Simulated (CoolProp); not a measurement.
A single-stage vapour-compression cycle with the fluid: evaporating at 215.15 K (dew point), condensing at 246.15 K (bubble point), superheat 5 K, subcooling 0 K, compressor efficiency 0.8, no pressure losses. The same conditions are run with several fluids, on thermodynamics alone (safety and materials aside).

The numbers come from the reference Helmholtz-energy equation of state of each fluid (ethylene: Smukala 2000; R22: Kamei 1995; R1123: Akasaka 2020; R143a: Lemmon and Jacobsen 2000; C2F6 (R116): Lemmon 2006; R507A: Lemmon 2003) in CoolProp. Blends and air are pseudo-pure fits.

```
fluid        cooling COP  pressure ratio  discharge temperature (K)  refrigerating effect (kJ/kg)  volumetric capacity (kJ/m³)
-----------  -----------  --------------  -------------------------  ----------------------------  ---------------------------
ethylene            4.32            2.60                      284.5                           321                         4590
R22                 4.89            4.42                      295.1                           213                          431
R1123               4.82            3.76                      276.3                           186                         1030
R143a               4.88            4.10                      272.7                           196                          550
C2F6 (R116)         4.41            3.16                      254.7                          78.2                         1710
R507A               4.86            4.22                      269.5                           169                          535
```
